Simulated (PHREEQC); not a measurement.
Consider water at 25 °C with 0.017 mol HF, 0.00071 mol (CH3)4NF, 0.00018 mol H2SiF6 and 0.011 mol H3PO4 per kg of water. Closed to the air; pH follows from the charge balance.

Model: ion-association model, phreeqc.dat, run in PHREEQC.

Each row changes one thing in this solution. Precipitation was switched off in this run.

| case | pH | ionic strength (mol/kgw) | HF (mol/kgw) | H2PO4- (mol/kgw) | H3PO4 (mol/kgw) | F- (mol/kgw) | SI of Quartz (SiO2) |
|---|---|---|---|---|---|---|---|
| as made | 2.17 | 0.00817 | 0.0158 | 0.00579 | 0.00521 | 0.00173 | -4.59 |
| temperature from 25 to 5 °C | 2.13 | 0.00899 | 0.0154 | 0.00621 | 0.00479 | 0.00214 | -5.87 |
| temperature from 25 to 15 °C | 2.15 | 0.00857 | 0.0156 | 0.00599 | 0.00501 | 0.00194 | -5.23 |
| H3PO4 from 0.011 to 0.055 mol/kgw | 1.79 | ? | 0.0168 | 0.0178 | 0.0372 | 0.000796 | -4.06 |
| HF from 0.017 to 0.0153 mol/kgw | 2.18 | 0.00805 | ? | 0.00584 | 0.00516 | 0.00159 | -4.34 |
| (CH3)4NF replaced by (NH4)2SiF6 at the same molality | 2.15 | 0.0100 | 0.0152 | 0.00568 | 0.00532 | 0.00160 | -3.77 |

Problem. Complete the blanks.

Solution. 
- H3PO4 from 0.011 to 0.055 mol/kgw, ionic strength (mol/kgw): 0.0192
- HF from 0.017 to 0.0153 mol/kgw, HF (mol/kgw): 0.0143

(CH3)4N+ isn't in the database: it is added as a free cation with an ion size of 4 Å. Constants without temperature data keep their 25 °C values here. SiF6-2 is the database's only silicon fluoride.
